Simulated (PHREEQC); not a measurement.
Synthetic water in mmol/kgw, 25 °C, pH 6.33, pe 1.5:

| constituent | mmol/kgw |
|---|---|
| Na | 19 |
| K | 0.865 |
| Ca | 1.5 |
| Mg | 2.68 |
| Cl | 8.51 |
| S(6) | 8.05 |
| Alkalinity (meq/kgw) | 4.36 |
| Sr | 0.0611 |
| N(-3) | 0.141 |
| Ba | 0.02 |

Na is adjusted to close the charge balance.
Valence states are taken as typed.

Equilibrium calculation in PHREEQC: ion-association model, wateq4f.dat.

### Question
The ionic strength comes out as 0.0358 mol/kgw. What activity coefficients do KSO4-, MgHCO3+, K+, Ca+2, Na+ get?

### Answer
KSO4- 0.85, MgHCO3+ 0.84, K+ 0.83, Ca+2 0.51, Na+ 0.84.

Precipitation was switched off in this run. Saturation is exceeded, for instance for Barite; the values hold only as long as no solid forms. Species that the database lacks are ignored.
